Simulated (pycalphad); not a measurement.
Al-Li solution, phase liquid, at 1250 K; mixing quantities and activities refer to the pure elements in the same phase at that temperature, stable or not.

Computed with pycalphad from the COST 507 light-alloy database (1999), at 1 atm. The data set is of 1999 and partly superseded.

```csv
x(Li),ΔH mix (kJ/mol),ΔG mix (kJ/mol),excess S (J/mol/K),a(Al),a(Li),stable as one phase?
0.02,-0.34,-1.20,-0.13,0.980,0.00837,yes
0.05,-0.94,-2.52,-0.39,0.952,0.0200,yes
0.1,-2.11,-4.33,-0.93,0.905,0.0382,yes
0.2,-4.77,-7.15,-2.26,0.799,0.0784,yes
0.3,-7.34,-9.19,-3.60,0.669,0.134,yes
0.4,-9.33,-10.49,-4.66,0.520,0.214,yes
0.5,-10.37,-11.03,-5.24,0.370,0.324,yes
0.6,-10.29,-10.76,-5.22,0.239,0.462,yes
0.7,-9.02,-9.65,-4.57,0.140,0.616,yes
0.8,-6.68,-7.66,-3.37,0.0728,0.766,yes
0.9,-3.53,-4.70,-1.76,0.0297,0.894,yes
0.95,-1.78,-2.74,-0.88,0.0139,0.949,yes
0.98,-0.71,-1.29,-0.35,0.00544,0.980,yes
```
